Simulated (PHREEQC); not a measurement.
PHREEQC input (ion-association model, phreeqc.dat):

```
SOLUTION 1
  temp 25
  units mmol/kgw
  pH 7 charge
  S(6) 48
  Cu(2) 48
  N(5) 38
  Cl 0.056
  Na 0.056
END
```

Output (species under 1e-08 mol/kgw left out):

```
Initial solution 1.

-----------------------------Solution composition------------------------------

	Elements           Molality       Moles

	Cl                5.600e-05   5.600e-05
	Cu(2)             4.800e-02   4.800e-02
	N(5)              3.800e-02   3.800e-02
	Na                5.600e-05   5.600e-05
	S(6)              4.800e-02   4.800e-02

----------------------------Description of solution----------------------------

                                       pH  =   1.725      Charge balance
                                       pe  =   4.000
    Specific Conductance (µS/cm,  25°C)  = 13790
                        Density (g/cm³)  =   1.00571
                               Volume (L)  =   1.00432
                        Activity of water  =   0.998
                 Ionic strength (mol/kgw)  =   1.419e-01
                       Mass of water (kg)  =   1.000e+00
                 Total alkalinity (eq/kg)  =  -3.800e-02
                       Temperature (°C)  =  25.00
                  Electrical balance (eq)  =   2.897e-14
 Percent error, 100*(Cat-|An|)/(Cat+|An|)  =   0.00
                               Iterations  =   9
                                  Total H  = 1.110504e+02
                                  Total O  = 5.581222e+01

----------------------------Distribution of species----------------------------

                                               Log       Log       Log    mole V
   Species          Molality    Activity  Molality  Activity     Gamma  cm³/mol

   H+              2.323e-02   1.885e-02    -1.634    -1.725    -0.091      0.00
   H2O             5.551e+01   9.976e-01     1.744    -0.001     0.000     18.07
Cl            5.600e-05
   Cl-             5.424e-05   4.020e-05    -4.266    -4.396    -0.130     18.39
   CuCl+           1.756e-06   1.306e-06    -5.755    -5.884    -0.129      1.03
Cu(2)         4.800e-02
   Cu+2            3.334e-02   1.208e-02    -1.477    -1.918    -0.441    -25.86
   CuSO4           1.466e-02   1.515e-02    -1.834    -1.820     0.014     13.09
   CuCl+           1.756e-06   1.306e-06    -5.755    -5.884    -0.129      1.03
N(5)          3.800e-02
   NO3-            3.800e-02   2.752e-02    -1.420    -1.560    -0.140     29.83
Na            5.600e-05
   Na+             5.433e-05   4.159e-05    -4.265    -4.381    -0.116     -1.02
   NaSO4-          1.670e-06   1.281e-06    -5.777    -5.893    -0.115     16.88
S(6)          4.800e-02
   SO4-2           1.857e-02   6.144e-03    -1.731    -2.212    -0.480     15.81
   HSO4-           1.477e-02   1.126e-02    -1.831    -1.949    -0.118     40.59
   CuSO4           1.466e-02   1.515e-02    -1.834    -1.820     0.014     13.09
   NaSO4-          1.670e-06   1.281e-06    -5.777    -5.893    -0.115     16.88

------------------------------Saturation indices-------------------------------

  Phase               SI** log IAP   log K(298 K,   1 atm)

  H2(g)           -11.50    -14.60   -3.10  H2
  H2O(g)           -1.50     -0.00    1.50  H2O
  Halite          -10.35     -8.78    1.57  NaCl
  O2(g)           -60.29    -63.18   -2.89  O2

**For a gas, SI = log10(fugacity). Fugacity = pressure * phi / 1 atm.
  For ideal gases, phi = 1.
```

This is a speciation only: nothing precipitates in the calculation. Complexes and solids missing from the database can't appear. Rows of some solids may be left out of the saturation table. The pe isn't typed and stays at its default of 4, so the indices of metals, sulfur and redox gases mean little.
